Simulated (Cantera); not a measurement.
Cantera run:

```python
import numpy as np
import cantera as ct

gas_names = [...]  # 123 gases of nasa_gas.yaml made of C, H, O, Si
cond_names = """
    C(gr) C6H6(L) C7H8(L) C8H18(L),n-octa H2O(s) H2O(L) Si(cr) Si(L) SiC(b) SiO2(Lqz) SiO2(hqz) SiO2(L)
""".split()


# ... load() reads the species with a 1 bar reference pressure and builds the phases ...
atoms = {
    'Si': {'Si': 1},
    'CO2': {'C': 1, 'O': 2},
    'H2': {'H': 2},
}
top_T = {'C(gr)': 4500, 'SiC(b)': 3050}  # K; cautious upper limits of use, not melting points


# ... equilibrate(T, P, feed) seeds the gas with the atoms and calls Mixture.equilibrate('TP', solver="vcs", rtol=1e-11, max_steps=5000) ...
results = []
P = 13000  # Pa
for T in [1423, 1448, 1473, 1498, 1523, 1548, 1573, 1598, 1623]:
    for m in [0.029, 0.052, 0.094, 0.17, 0.31, 0.55, 1, 1.8, 3.3, 5.9]:
        feed = {'Si': 1, 'CO2': m, 'H2': 6.1}  # mol
        mix = equilibrate(T, P, feed)
        results.append((T, P, feed, dict(zip(mix.species_names, mix.species_moles))))

for T, P, feed, n in results:
    print(f"{T:7g} {feed['CO2']:10.4g}  " + (" + ".join(c for c in cond_names if n.get(c, 0) > 1e-12) or "gas only"))
```

Output:

```
   1423      0.029  Si(cr) + SiC(b) + SiO2(hqz)
   1423      0.052  Si(cr) + SiC(b) + SiO2(hqz)
   1423      0.094  Si(cr) + SiC(b) + SiO2(hqz)
   1423       0.17  Si(cr) + SiC(b) + SiO2(hqz)
   1423       0.31  Si(cr) + SiC(b) + SiO2(hqz)
   1423       0.55  SiC(b) + SiO2(hqz)
   1423          1  C(gr) + SiC(b) + SiO2(hqz)
   1423        1.8  C(gr) + SiO2(hqz)
   1423        3.3  SiO2(hqz)
   1423        5.9  SiO2(hqz)
   1448      0.029  Si(cr) + SiC(b) + SiO2(hqz)
   1448      0.052  Si(cr) + SiC(b) + SiO2(hqz)
   1448      0.094  Si(cr) + SiC(b) + SiO2(hqz)
   1448       0.17  Si(cr) + SiC(b) + SiO2(hqz)
   1448       0.31  Si(cr) + SiC(b) + SiO2(hqz)
   1448       0.55  SiC(b) + SiO2(hqz)
   1448          1  C(gr) + SiC(b) + SiO2(hqz)
   1448        1.8  C(gr) + SiO2(hqz)
   1448        3.3  SiO2(hqz)
   1448        5.9  SiO2(hqz)
   1473      0.029  Si(cr) + SiC(b) + SiO2(hqz)
   1473      0.052  Si(cr) + SiC(b) + SiO2(hqz)
   1473      0.094  Si(cr) + SiC(b) + SiO2(hqz)
   1473       0.17  Si(cr) + SiC(b) + SiO2(hqz)
   1473       0.31  Si(cr) + SiC(b) + SiO2(hqz)
   1473       0.55  SiC(b) + SiO2(hqz)
   1473          1  SiC(b) + SiO2(hqz)
   1473        1.8  C(gr) + SiO2(hqz)
   1473        3.3  SiO2(hqz)
   1473        5.9  SiO2(hqz)
   1498      0.029  Si(cr) + SiC(b) + SiO2(hqz)
   1498      0.052  Si(cr) + SiC(b) + SiO2(hqz)
   1498      0.094  Si(cr) + SiC(b) + SiO2(hqz)
   1498       0.17  Si(cr) + SiC(b) + SiO2(hqz)
   1498       0.31  Si(cr) + SiC(b) + SiO2(hqz)
   1498       0.55  SiC(b) + SiO2(hqz)
   1498          1  SiC(b) + SiO2(hqz)
   1498        1.8  C(gr) + SiO2(hqz)
   1498        3.3  SiO2(hqz)
   1498        5.9  SiO2(hqz)
   1523      0.029  Si(cr) + SiC(b) + SiO2(hqz)
   1523      0.052  Si(cr) + SiC(b) + SiO2(hqz)
   1523      0.094  Si(cr) + SiC(b) + SiO2(hqz)
   1523       0.17  Si(cr) + SiC(b) + SiO2(hqz)
   1523       0.31  Si(cr) + SiC(b) + SiO2(hqz)
   1523       0.55  SiC(b) + SiO2(hqz)
   1523          1  SiC(b) + SiO2(hqz)
   1523        1.8  SiC(b) + SiO2(hqz)
   1523        3.3  SiO2(hqz)
   1523        5.9  SiO2(hqz)
   1548      0.029  Si(cr) + SiC(b)
   1548      0.052  Si(cr) + SiC(b) + SiO2(hqz)
   1548      0.094  Si(cr) + SiC(b) + SiO2(hqz)
   1548       0.17  Si(cr) + SiC(b) + SiO2(hqz)
   1548       0.31  Si(cr) + SiC(b) + SiO2(hqz)
   1548       0.55  SiC(b) + SiO2(hqz)
   1548          1  SiC(b) + SiO2(hqz)
   1548        1.8  SiC(b) + SiO2(hqz)
   1548        3.3  SiO2(hqz)
   1548        5.9  SiO2(hqz)
   1573      0.029  Si(cr) + SiC(b)
   1573      0.052  Si(cr) + SiC(b) + SiO2(hqz)
   1573      0.094  Si(cr) + SiC(b) + SiO2(hqz)
   1573       0.17  Si(cr) + SiC(b) + SiO2(hqz)
   1573       0.31  Si(cr) + SiC(b) + SiO2(hqz)
   1573       0.55  SiC(b) + SiO2(hqz)
   1573          1  SiC(b) + SiO2(hqz)
   1573        1.8  SiC(b) + SiO2(hqz)
   1573        3.3  SiO2(hqz)
   1573        5.9  SiO2(hqz)
   1598      0.029  Si(cr) + SiC(b)
   1598      0.052  Si(cr) + SiC(b)
   1598      0.094  Si(cr) + SiC(b) + SiO2(hqz)
   1598       0.17  Si(cr) + SiC(b) + SiO2(hqz)
   1598       0.31  Si(cr) + SiC(b) + SiO2(hqz)
   1598       0.55  SiC(b) + SiO2(hqz)
   1598          1  SiC(b) + SiO2(hqz)
   1598        1.8  SiC(b) + SiO2(hqz)
   1598        3.3  SiO2(hqz)
   1598        5.9  SiO2(hqz)
   1623      0.029  Si(cr) + SiC(b)
   1623      0.052  Si(cr) + SiC(b)
   1623      0.094  Si(cr) + SiC(b)
   1623       0.17  Si(cr) + SiC(b) + SiO2(hqz)
   1623       0.31  Si(cr) + SiC(b) + SiO2(hqz)
   1623       0.55  SiC(b) + SiO2(hqz)
   1623          1  SiC(b) + SiO2(hqz)
   1623        1.8  SiC(b) + SiO2(hqz)
   1623        3.3  SiO2(hqz)
   1623        5.9  SiO2(hqz)
```

Cantera equilibrium calculation (NASA polynomials, part measured and part estimated; ideal gas, pure solids and liquids). Mutual solubility and eutectic melting of coexisting phases are not modelled. The tables hold silica as quartz up to 1696 K and as liquid above; real silica turns to tridymite and cristobalite and melts near 1996 K.
